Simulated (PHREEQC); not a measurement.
PHREEQC input (ion-association model, phreeqc.dat):

```
SOLUTION 1
  temp 22
  units mmol/kgw
  pH 7 charge
  S(6) 32.26
  Mn(2) 20
  Mg 0.26
  Cl 0.61
  Na 24
END
```

Output:

```
Initial solution 1.

-----------------------------Solution composition------------------------------

	Elements           Molality       Moles

	Cl                6.100e-04   6.100e-04
	Mg                2.600e-04   2.600e-04
	Mn(2)             2.000e-02   2.000e-02
	Na                2.400e-02   2.400e-02
	S(6)              3.226e-02   3.226e-02

----------------------------Description of solution----------------------------

                                       pH  =   3.567      Charge balance
                                       pe  =   4.000
    Specific Conductance (µS/cm,  22°C)  = 4372
                        Density (g/cm³)  =   1.00222
                               Volume (L)  =   1.00255
                        Activity of water  =   0.999
                 Ionic strength (mol/kgw)  =   8.341e-02
                       Mass of water (kg)  =   1.000e+00
                 Total alkalinity (eq/kg)  =  -6.100e-04
                       Temperature (°C)  =  22.00
                  Electrical balance (eq)  =   7.725e-12
 Percent error, 100*(Cat-|An|)/(Cat+|An|)  =   0.00
                               Iterations  =   7
                                  Total H  = 1.110130e+02
                                  Total O  = 5.563526e+01

----------------------------Distribution of species----------------------------

                                               Log       Log       Log    mole V
   Species          Molality    Activity  Molality  Activity     Gamma  cm³/mol

   H+              3.249e-04   2.708e-04    -3.488    -3.567    -0.079      0.00
   OH-             3.813e-11   2.959e-11   -10.419   -10.529    -0.110     -3.91
   H2O             5.551e+01   9.988e-01     1.744    -0.001     0.000     18.06
Cl            6.100e-04
   Cl-             5.977e-04   4.665e-04    -3.224    -3.331    -0.108     18.21
   MnCl+           1.234e-05   9.811e-06    -4.909    -5.008    -0.099     -3.72
   MnCl2           1.960e-09   1.998e-09    -8.708    -8.699     0.008     89.72
   MnCl3-          3.227e-13   2.567e-13   -12.491   -12.591    -0.099     43.90
H(0)          1.050e-18
   H2              5.250e-19   5.352e-19   -18.280   -18.271     0.008     28.61
Mg            2.600e-04
   Mg+2            1.419e-04   6.069e-05    -3.848    -4.217    -0.369    -21.09
   MgSO4           1.181e-04   1.204e-04    -3.928    -3.919     0.008      5.72
   MgOH+           7.617e-13   6.181e-13   -12.118   -12.209    -0.091     (0)
Mn(2)         2.000e-02
   Mn+2            1.221e-02   5.163e-03    -1.913    -2.287    -0.374    -18.37
   MnSO4           7.780e-03   7.930e-03    -2.109    -2.101     0.008     23.93
   MnCl+           1.234e-05   9.811e-06    -4.909    -5.008    -0.099     -3.72
   MnCl2           1.960e-09   1.998e-09    -8.708    -8.699     0.008     89.72
   MnOH+           4.807e-10   3.823e-10    -9.318    -9.418    -0.099     (0)
   MnCl3-          3.227e-13   2.567e-13   -12.491   -12.591    -0.099     43.90
   Mn(OH)3-        5.161e-27   4.104e-27   -26.287   -26.387    -0.099     (0)
Na            2.400e-02
   Na+             2.297e-02   1.829e-02    -1.639    -1.738    -0.099     -1.29
   NaSO4-          1.029e-03   8.232e-04    -2.988    -3.085    -0.097     16.11
   NaOH            5.311e-23   5.414e-23   -22.275   -22.267     0.008     (0)
O(0)          0.000e+00
   O2              0.000e+00   0.000e+00   -56.824   -56.816     0.008     30.16
S(6)          3.226e-02
   SO4-2           2.305e-02   9.152e-03    -1.637    -2.038    -0.401     15.05
   MnSO4           7.780e-03   7.930e-03    -2.109    -2.101     0.008     23.93
   NaSO4-          1.029e-03   8.232e-04    -2.988    -3.085    -0.097     16.11
   HSO4-           2.851e-04   2.259e-04    -3.545    -3.646    -0.101     40.29
   MgSO4           1.181e-04   1.204e-04    -3.928    -3.919     0.008      5.72

------------------------------Saturation indices-------------------------------

  Phase               SI** log IAP   log K(295 K,   1 atm)

  H2(g)           -15.18    -18.27   -3.09  H2
  H2O(g)           -1.58     -0.00    1.58  H2O
  Halite           -6.64     -5.07    1.57  NaCl
  Hausmannite     -32.10     29.68   61.78  Mn3O4
  Manganite       -12.93     12.41   25.34  MnOOH
  O2(g)           -53.95    -56.82   -2.87  O2
  Pyrochroite     -10.35      4.85   15.20  Mn(OH)2
  Pyrolusite      -21.88     19.98   41.87  MnO2:H2O

**For a gas, SI = log10(fugacity). Fugacity = pressure * phi / 1 atm.
  For ideal gases, phi = 1.
```

Precipitation was switched off in this run. Rows of some solids may be left out of the saturation table. The pe isn't typed and stays at its default of 4, so the indices of metals, sulfur and redox gases mean little.
